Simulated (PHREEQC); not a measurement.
**Geothermal or formation water: speciation**

Synthetic water in mg/kgw, 85 °C, pH 6.81:

```csv
constituent,mg/kgw
Na,3690
K,44.4
Ca,4.73
Mg,780
Cl,5790
S(6) as SO4,2750
Alkalinity as HCO3,6.46
Li,0.796
Sr,36.5
```

Valence states are taken as typed.

All values are PHREEQC results (Pitzer model, pitzer.dat), not measurements.

| Item | Result |
|---|---|
| ionic strength | 0.285 mol/kgw |
| activity of water | 0.994 |
| specific conductance | 52200 µS/cm |
| density | 0.979 g/cm³ |
| osmotic coefficient | 0.860 |
| charge-balance error | 1.4 % |

| species | molality | activity | log γ |
|---|---|---|---|
| Cl- | 0.163 | 0.109 | -0.175 |
| Na+ | 0.161 | 0.113 | -0.154 |
| Mg+2 | 0.0321 | 0.00644 | -0.697 |
| SO4-2 | 0.0286 | 0.00385 | -0.872 |
| K+ | 0.00114 | 0.000774 | -0.167 |
| Sr+2 | 0.000417 | 7.81e-5 | -0.727 |
| Ca+2 | 0.000118 | 2.06e-5 | -0.758 |
| Li+ | 0.000115 | 8.20e-5 | -0.146 |
| HCO3- | 9.56e-5 | 6.11e-5 | -0.195 |
| CO2 | 2.03e-5 | 2.11e-5 | 0.018 |
| MgOH+ | 6.41e-6 | 5.02e-6 | -0.106 |
| OH- | 3.42e-6 | 2.05e-6 | -0.221 |
| HSO4- | 5.25e-7 | 3.48e-7 | -0.179 |
| MgCO3 | 3.91e-7 | 3.91e-7 | 0.000 |
| H+ | 2.23e-7 | 1.55e-7 | -0.158 |

This is a speciation only: nothing precipitates in the calculation. Examples of supersaturated solids here: Celestite. Others may be too. Species that the database lacks are ignored. Constants without temperature data keep their 25 °C values here.
